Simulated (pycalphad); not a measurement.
## Phase fractions of Mg-8.707Si-0.5408Cu (wt.%)

CALPHAD calculation (pycalphad, COST 507 light-alloy database (1999)), 1 atm. The data set is of 1999 and partly superseded. Phase fractions are per mole of atoms. Diffusion is slow at the low end, where real alloys seldom reach equilibrium.

```json
[
 {"T (K)": "1125", "LIQUID": "1.000", "MG2SI": "-", "HCP_A3": "-", "CUMG2": "-"},
 {"T (K)": "1075", "LIQUID": "0.929", "MG2SI": "0.071", "HCP_A3": "-", "CUMG2": "-"},
 {"T (K)": "1025", "LIQUID": "0.872", "MG2SI": "0.128", "HCP_A3": "-", "CUMG2": "-"},
 {"T (K)": "975", "LIQUID": "0.833", "MG2SI": "0.167", "HCP_A3": "-", "CUMG2": "-"},
 {"T (K)": "925", "LIQUID": "0.808", "MG2SI": "0.192", "HCP_A3": "-", "CUMG2": "-"},
 {"T (K)": "875", "LIQUID": "0.042", "MG2SI": "0.227", "HCP_A3": "0.730", "CUMG2": "-"},
 {"T (K)": "825", "LIQUID": "0.018", "MG2SI": "0.229", "HCP_A3": "0.753", "CUMG2": "-"},
 {"T (K)": "775", "LIQUID": "0.012", "MG2SI": "0.229", "HCP_A3": "0.759", "CUMG2": "-"},
 {"T (K)": "725", "LIQUID": "-", "MG2SI": "0.229", "HCP_A3": "0.765", "CUMG2": "0.006"},
 {"T (K)": "675", "LIQUID": "-", "MG2SI": "0.229", "HCP_A3": "0.765", "CUMG2": "0.006"},
 {"T (K)": "625", "LIQUID": "-", "MG2SI": "0.229", "HCP_A3": "0.764", "CUMG2": "0.006"},
 {"T (K)": "575", "LIQUID": "-", "MG2SI": "0.229", "HCP_A3": "0.764", "CUMG2": "0.006"},
 {"T (K)": "525", "LIQUID": "-", "MG2SI": "0.229", "HCP_A3": "0.764", "CUMG2": "0.006"},
 {"T (K)": "475", "LIQUID": "-", "MG2SI": "0.229", "HCP_A3": "0.764", "CUMG2": "0.006"},
 {"T (K)": "425", "LIQUID": "-", "MG2SI": "0.229", "HCP_A3": "0.764", "CUMG2": "0.006"},
 {"T (K)": "375", "LIQUID": "-", "MG2SI": "0.229", "HCP_A3": "0.764", "CUMG2": "0.006"}
]
```

Database names, with the compositions (at.%) that they take in these runs: MG2SI: Mg 67 Si 33; CUMG2: Mg 67 Cu 33. HCP_A3 is hcp.
